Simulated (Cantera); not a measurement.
Mixture: C₂H₄ : O₂ : N₂ = 1 : 3 : 11.1 (molar parts), at 1.20 bar, adiabatic and at constant pressure. Ignition delay is the time to a rise of 400 K.

Computed with Cantera and GRI-Mech 3.0 (53 species, 325 reactions). GRI-Mech 3.0 was tuned for natural gas; its chemistry of ethylene as a main component is partial and can be far from experiment.

**Question.** What does this change do: C2H4 1 to 0.36 parts?

**Answer.** 
```json
[
 {"quantity": "delay at 1250 K", "before": "0.169 ms", "after": "0.188 ms"},
 {"quantity": "delay at 1350 K", "before": "61.9 µs", "after": "88.5 µs"},
 {"quantity": "delay at 1450 K", "before": "34.2 µs", "after": "53.2 µs"},
 {"quantity": "delay at 1550 K", "before": "22.1 µs", "after": "36.2 µs"},
 {"quantity": "delay at 1650 K", "before": "15.6 µs", "after": "27.4 µs"},
 {"quantity": "delay at 1750 K", "before": "11.5 µs", "after": "26.6 µs"},
 {"quantity": "delay at 1850 K", "before": "8.86 µs", "after": "29.8 µs"}
]
```
Where the delays flatten at high temperature, the 400 K rule measures the pace of heat release, not the induction time.

**Question.** What does this change do: pressure from 1.20 bar to 1.10 bar?

**Answer.** 
| quantity | before | after |
|---|---|---|
| delay at 1250 K | 0.169 ms | 0.174 ms |
| delay at 1350 K | 61.9 µs | 66.0 µs |
| delay at 1450 K | 34.2 µs | 36.9 µs |
| delay at 1550 K | 22.1 µs | 24.0 µs |
| delay at 1650 K | 15.6 µs | 16.9 µs |
| delay at 1750 K | 11.5 µs | 12.5 µs |
| delay at 1850 K | 8.86 µs | 9.64 µs |
| apparent activation energy between 1650 and 1850 K | 71 kJ/mol | 71 kJ/mol |
